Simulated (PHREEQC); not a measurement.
PHREEQC input (ion-association model, wateq4f.dat):

```
SOLUTION 1
  temp 90
  units mol/kgw
  pH 7 charge
  S(-2) 0.0069
  N(-3) 0.0069
  Na 0.19
END
```

Output (species under 1e-10 mol/kgw left out):

```
Initial solution 1.

-----------------------------Solution composition------------------------------

	Elements           Molality       Moles

	N(-3)             6.900e-03   6.900e-03
	Na                1.900e-01   1.900e-01
	S(-2)             6.900e-03   6.900e-03

----------------------------Description of solution----------------------------

                                       pH  =  11.513      Charge balance
                                       pe  =   4.000
                        Activity of water  =   0.994
                 Ionic strength (mol/kgw)  =   1.955e-01
                       Mass of water (kg)  =   1.000e+00
                 Total alkalinity (eq/kg)  =   1.969e-01
                       Temperature (°C)  =  90.00
                  Electrical balance (eq)  =  -1.214e-17
 Percent error, 100*(Cat-|An|)/(Cat+|An|)  =  -0.00
                               Iterations  =  10
                                  Total H  = 1.112121e+02
                                  Total O  = 5.568379e+01

----------------------------Distribution of species----------------------------

                                               Log       Log       Log    mole V
   Species          Molality    Activity  Molality  Activity     Gamma  cm³/mol

   OH-             1.776e-01   1.202e-01    -0.751    -0.920    -0.170     (0)
   H2O             5.551e+01   9.935e-01     1.744    -0.003     0.000     18.66
N(-3)         6.900e-03
   NH3             6.899e-03   6.899e-03    -2.161    -2.161     0.000     (0)
   NH4+            1.237e-06   8.854e-07    -5.908    -6.053    -0.145     (0)
Na            1.900e-01
   Na+             1.900e-01   1.355e-01    -0.721    -0.868    -0.147     (0)
O(0)          8.552e-07
   O2              4.276e-07   4.473e-07    -6.369    -6.349     0.020     (0)
S(-2)         6.900e-03
   S-2             5.524e-03   1.418e-03    -2.258    -2.848    -0.591     (0)
   HS-             1.376e-03   9.312e-04    -2.861    -3.031    -0.170     (0)
   H2S             9.130e-09   9.551e-09    -8.040    -8.020     0.020     (0)

------------------------------Saturation indices-------------------------------

  Phase               SI** log IAP   log K(363 K,   1 atm)

  H2(g)           -31.03    -34.41   -3.38  H2
  H2O(g)           -0.13     -0.00    0.13  H2O
  H2S(g)           -6.42     -8.02   -1.60  H2S
  NH3(g)           -2.86     -2.16    0.70  NH3
  O2(g)            -3.24     -6.35   -3.11  O2
  Sulfur           19.14      5.15  -13.99  S

**For a gas, SI = log10(fugacity). Fugacity = pressure * phi / 1 atm.
  For ideal gases, phi = 1.
```

This is a speciation only: nothing precipitates in the calculation. Species that the database lacks are ignored. At this temperature some constants are extrapolated from 25 °C, and those without enthalpy data are left unchanged. The database's pK near 12.9 for HS-/S-2 is now thought far too low, so its S-2 is overstated. The polysulfide entries of wateq4f.dat were taken out for this run. Rows of some solids may be left out of the saturation table. The pe isn't typed and stays at its default of 4, so the indices of metals, sulfur and redox gases mean little. Solids whose constants lack an enthalpy keep their 25 °C log K in the table.
